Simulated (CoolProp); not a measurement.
Vapour-liquid equilibrium of R125 (1) + CF3OCH3 (HFE-143m) (2) at 1270 kPa; x and y are mole fractions of (1).

Model: multi-fluid Helmholtz-energy mixture model, Lemmon 2005 and Akasaka 2012; pair parameters Bell 2016, in CoolProp.

```csv
x,bubble temperature (K),y at the bubble point,dew temperature at overall composition x (K),liquid density (mol/L)
0.05,326.2,0.081,327.0,9.826
0.15,322.3,0.232,324.4,9.891
0.25,318.5,0.368,321.8,9.948
0.35,314.8,0.490,319.0,9.996
0.45,311.3,0.597,316.0,10.03
0.55,308.0,0.692,312.9,10.06
0.65,304.8,0.776,309.5,10.08
0.75,301.8,0.850,305.8,10.09
0.85,299.0,0.915,301.8,10.08
0.95,296.4,0.973,297.4,10.07
```

No azeotrope shows between x = 0.05 and 0.95.

The pair parameters rest on a limited set of measurements; away from them the model extrapolates.
